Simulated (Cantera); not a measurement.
What does this Cantera script print?

```python
import numpy as np
import cantera as ct

gas_names = """
    O2 CL2
""".split()
cond_names = """
    Mg(L) MgCL2(L) MgO(s)
""".split()


def load(file, names, dense=False):
    # The tables refer to 1 bar. Condensed volumes are neglected.
    table = {s.name: s for s in ct.Species.list_from_file(file)}
    out = []
    for n in names:
        d = dict(table[n].input_data)
        d["thermo"] = dict(d["thermo"], **{"reference-pressure": 1e5})
        if dense:
            d["equation-of-state"] = {"model": "constant-volume", "density": "1e6 g/cm^3"}
        out.append(ct.Species.from_dict(d))
    return out


species = {s.name: s for s in load("nasa_gas.yaml", gas_names) + load("nasa_condensed.yaml", cond_names)}
T = 1325
g = {n: (s.thermo.h(T) - T * s.thermo.s(T)) / (ct.gas_constant * T * np.log(10)) for n, s in species.items()}
valid = cond_names  # the entries whose range holds T


def stable(la, lb):
    # potentials (over RT ln 10) of the two non-metals from log10 p(O2) and log10 p(CL2) in bar
    mu = {}
    mu["O"] = (g["O2"] + la) / 2
    mu["Cl"] = (g["CL2"] + lb) / 2
    cost = {}
    for n in valid:
        c = species[n].composition
        cost[n] = (g[n] - sum(c.get(e, 0) * m for e, m in mu.items())) / c["Mg"]
    return min(cost, key=cost.get)


results = []
for lb in [0, -2.4, -4.9, -7.3, -9.8, -12.2, -14.7, -17.1, -19.6, -22]:
    row = [stable(la, lb) for la in [-34, -32.2, -30.3, -28.5, -26.6, -24.8, -22.9, -21.1, -19.3, -17.4, -15.6, -13.7, -11.9, -10.1, -8.2, -6.4, -4.5, -2.7, -0.8, 1]]
    results.append(row)
    print(f"{lb:6.1f}  " + " ".join(f"{valid.index(n):x}" for n in row))
print("key: " + ", ".join(f"{i:x} {n}" for i, n in enumerate(valid)))
```

Result:

```
   0.0  1 1 1 1 1 1 1 1 1 1 1 1 1 1 1 1 1 1 1 2
  -2.4  1 1 1 1 1 1 1 1 1 1 1 1 1 1 1 1 2 2 2 2
  -4.9  1 1 1 1 1 1 1 1 1 1 1 1 1 2 2 2 2 2 2 2
  -7.3  1 1 1 1 1 1 1 1 1 1 1 2 2 2 2 2 2 2 2 2
  -9.8  1 1 1 1 1 1 1 1 2 2 2 2 2 2 2 2 2 2 2 2
 -12.2  1 1 1 1 1 2 2 2 2 2 2 2 2 2 2 2 2 2 2 2
 -14.7  1 1 1 2 2 2 2 2 2 2 2 2 2 2 2 2 2 2 2 2
 -17.1  2 2 2 2 2 2 2 2 2 2 2 2 2 2 2 2 2 2 2 2
 -19.6  2 2 2 2 2 2 2 2 2 2 2 2 2 2 2 2 2 2 2 2
 -22.0  2 2 2 2 2 2 2 2 2 2 2 2 2 2 2 2 2 2 2 2
key: 0 Mg(L), 1 MgCL2(L), 2 MgO(s)
```

Source: NASA polynomial tables (part measured, part estimated), evaluated in Cantera. Not in the tables: oxide halides.
